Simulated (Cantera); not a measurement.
Equilibrium for thermal oxidation and active oxidation of silicon: Si + N2O + H2 + CO2

Feed: 1 mol Si, 0.077 mol N2O, 190 mol H2, a varied amount of CO2, at 2.40 mbar.

These are equilibrium values from Cantera (NASA tables, ideal gas, pure condensed phases), not measurements of a reactor. Candidate condensed phases: C, C6H6, C7H8, C8H18, H2O, Si, SiC, SiO2, Si2N2O, Si3N4; 151 gas species. Mutual solubility and eutectic melting of coexisting phases are not modelled. The tables hold silica as quartz up to 1696 K and as liquid above; real silica turns to tridymite and cristobalite and melts near 1996 K. Rates play no part.

Task: Map the stable condensed phases over T = 975, 1050, 1125, 1200, 1275, 1350, 1425, 1500, 1575, 1650, 1725 K and n(CO2) in mol = 0.013, 0.019, 0.027, 0.038, 0.054, 0.078, 0.11, 0.16, 0.23, 0.32, 0.46, 0.66, 0.95.

Result: 
```
T in K \ n(CO2) in mol
         0.013 0.019 0.027 0.038 0.054 0.078  0.11  0.16  0.23  0.32  0.46  0.66  0.95
   1725      A     A     A     A     A     A     A     A     A     B     B     B     C
   1650      A     A     A     A     A     A     A     A     A     B     B     B     C
   1575      A     A     A     A     A     A     A     A     A     A     B     B     C
   1500      A     A     A     A     A     A     A     A     A     B     B     B     D
   1425      A     E     E     E     E     E     E     E     E     F     F     F     D
   1350      E     E     E     E     E     E     E     E     E     F     F     G     G
   1275      E     E     E     E     E     E     E     E     H     H     G     G     G
   1200      E     E     H     H     H     H     H     H     H     H     G     G     G
   1125      H     H     H     H     H     H     H     H     H     H     G     G     I
   1050      H     H     H     H     H     H     H     H     H     H     G     I     J
    975      H     H     H     H     H     H     H     H     H     H     I     I     J
```
A: Si + SiC; B: SiC; C: gas only; D: SiO2; E: Si + SiC + Si2N2O; F: SiC + Si2N2O; G: SiC + SiO2 + Si2N2O; H: Si + SiC + SiO2 + Si2N2O; I: C + SiC + SiO2 + Si2N2O; J: C + SiO2 + Si2N2O.
